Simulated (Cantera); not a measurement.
A perfectly stirred reactor is fed with 1.04 % C2H4, 4.71 % O2, 94.3 % N2, at 150000 Pa; it is held at 1100 K, and followed from long to short residence time.

Computed with Cantera and GRI-Mech 3.0 (53 species, 325 reactions). GRI-Mech 3.0 was tuned for natural gas; its chemistry of ethylene as a main component is partial and can be far from experiment. The temperature is held fixed by assumption; the heat of reaction is taken as removed at once.

x: mole fraction; the columns are a selection and need not sum to one.

```csv
τ (s),x C2H4,x O2,x CO2,x H2,x H,x HO2,x CH2CO
0.86,3.75e-5,0.0167,0.0196,3.32e-5,6.89e-7,___,1.48e-5
0.37,5.84e-5,0.0171,0.0189,6.39e-5,1.46e-6,___,2.25e-5
0.16,9.42e-5,0.0178,0.0177,0.000121,2.95e-6,___,3.39e-5
0.067,0.000167,0.0189,0.0159,0.000235,5.70e-6,___,5.32e-5
0.029,0.000340,0.0210,0.0129,0.000470,9.27e-6,___,9.08e-5
0.012,0.000875,0.0249,0.00813,0.000955,1.19e-5,___,0.000186
0.0052,0.00203,0.0297,0.00414,0.00143,1.23e-5,___,0.000360
0.0022,0.00394,0.0351,0.00166,0.00149,1.15e-5,___,0.000585
0.00095,0.00608,0.0398,0.000547,0.00112,1.09e-5,___,0.000697
0.00041,0.00779,0.0431,0.000174,0.000679,1.17e-5,0.000136,0.000607
0.00017,0.00895,0.0451,5.87e-5,0.000345,1.37e-5,0.000133,0.000413
```

Complete the blanks.


- 0.86, x HO2: 6.39e-6
- 0.37, x HO2: 8.87e-6
- 0.16, x HO2: 1.20e-5
- 0.067, x HO2: 1.64e-5
- 0.029, x HO2: 2.29e-5
- 0.012, x HO2: 3.57e-5
- 0.0052, x HO2: 5.70e-5
- 0.0022, x HO2: 8.91e-5
- 0.00095, x HO2: 0.000120
